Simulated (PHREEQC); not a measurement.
PHREEQC input (ion-association model, wateq4f.dat):

```
SOLUTION 1
  temp 25
  units mmol/kgw
  pH 7 charge
  Cl 15
  N(-3) 15
END
```

Output (species under 1e-12 mol/kgw left out):

```
Initial solution 1.

-----------------------------Solution composition------------------------------

	Elements           Molality       Moles

	Cl                1.500e-02   1.500e-02
	N(-3)             1.500e-02   1.500e-02

----------------------------Description of solution----------------------------

                                       pH  =   5.583      Charge balance
                                       pe  =   4.000
                        Activity of water  =   0.999
                 Ionic strength (mol/kgw)  =   1.500e-02
                       Mass of water (kg)  =   1.000e+00
                 Total alkalinity (eq/kg)  =   1.045e-17
                       Temperature (°C)  =  25.00
                  Electrical balance (eq)  =   1.106e-15
 Percent error, 100*(Cat-|An|)/(Cat+|An|)  =   0.00
                               Iterations  =   6
                                  Total H  = 1.110724e+02
                                  Total O  = 5.550622e+01

----------------------------Distribution of species----------------------------

                                               Log       Log       Log    mole V
   Species          Molality    Activity  Molality  Activity     Gamma  cm³/mol

   H+              2.900e-06   2.610e-06    -5.538    -5.583    -0.046      0.00
   OH-             4.349e-09   3.834e-09    -8.362    -8.416    -0.055     (0)
   H2O             5.551e+01   9.995e-01     1.744    -0.000     0.000     18.07
Cl            1.500e-02
   Cl-             1.500e-02   1.323e-02    -1.824    -1.878    -0.055     (0)
N(-3)         1.500e-02
   NH4+            1.500e-02   1.326e-02    -1.824    -1.877    -0.053     (0)
   NH3             2.896e-06   2.896e-06    -5.538    -5.538     0.000     (0)

------------------------------Saturation indices-------------------------------

  Phase               SI** log IAP   log K(298 K,   1 atm)

  H2(g)           -19.17    -22.32   -3.15  H2
  H2O(g)           -1.51     -0.00    1.51  H2O
  NH3(g)           -7.31     -5.54    1.77  NH3
  O2(g)           -44.85    -47.75   -2.89  O2

**For a gas, SI = log10(fugacity). Fugacity = pressure * phi / 1 atm.
  For ideal gases, phi = 1.
```

No solid was allowed to form. Complexes and solids missing from the database can't appear. Rows of some solids may be left out of the saturation table. The pe isn't typed and stays at its default of 4, so the indices of metals, sulfur and redox gases mean little.
